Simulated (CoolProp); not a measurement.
A single-stage vapour-compression cycle with isopentane: evaporating at 255.15 K (dew point), condensing at 283.15 K (bubble point), superheat 10 K, subcooling 0 K, compressor efficiency 0.6, no pressure losses. Each further row changes one setting.

Computed with CoolProp (reference Helmholtz-energy equation of state, Lemmon 2006). It is a short technical equation, of lower accuracy than the large ones.

```tsv
case	cooling COP	pressure ratio	discharge temperature (K)	refrigerating effect (kJ/kg)	volumetric capacity (kJ/m³)
as stated	5.00	3.52	307.6	331	163
evaporating temperature 260.15 K	6.32	2.75	304.5	338	209
condensing temperature 278.15 K	6.20	2.87	300.8	342	168
subcooling 5 K	5.17	3.52	307.6	342	168
superheat 20 K	5.04	3.52	317.9	346	164
compressor efficiency 0.5	4.17	3.52	315.3	331	163
```
